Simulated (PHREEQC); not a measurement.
Solution (85 °C): 0.029 mol NH3, 0.00028 mol H4SiO4 and 0.13 mol K3PO4 per kg of water. Closed to the air; pH follows from the charge balance.

The numbers come from PHREEQC with the ion-association model, wateq4f.dat.

Question: Give the saturation index SI = log(IAP/K) of Chalcedony (SiO2), SiO2(a) (SiO2), Quartz (SiO2), before anything precipitates. Which could form?

Answer: Chalcedony -2.80; SiO2(a) -3.47; Quartz -2.53. All of them are undersaturated. (pH 11.05.)

H3PO4, which wateq4f.dat lacks, is added to it with the constant of phreeqc.dat. Constants without temperature data keep their 25 °C values here.

A positive SI says that a solid can form, not how fast.
